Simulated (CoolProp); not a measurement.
R1123 at 293.15 K and 2.76 MPa is throttled through a valve to 0.163 MPa with no heat exchange. Each further row changes one setting.

Computed with CoolProp (reference Helmholtz-energy equation of state, Akasaka 2020).

```
case                        temperature change (K)                       final phase  final density (kg/m³)
--------------------------  ----------------------  --------------------------------  ---------------------
as stated                                    -71.5  two-phase, vapour fraction 0.465                      …
outlet pressure 0.0489 MPa                   -94.3  two-phase, vapour fraction 0.556                      …
outlet pressure 0.212 MPa                        …                                 …                   22.1
```

Problem. Fill in the missing entries.

Solution. 
- as stated, final density (kg/m³): 16.3
- outlet pressure 0.0489 MPa, final density (kg/m³): 4.45
- outlet pressure 0.212 MPa, temperature change (K): -65.7
- outlet pressure 0.212 MPa, final phase: two-phase, vapour fraction 0.439
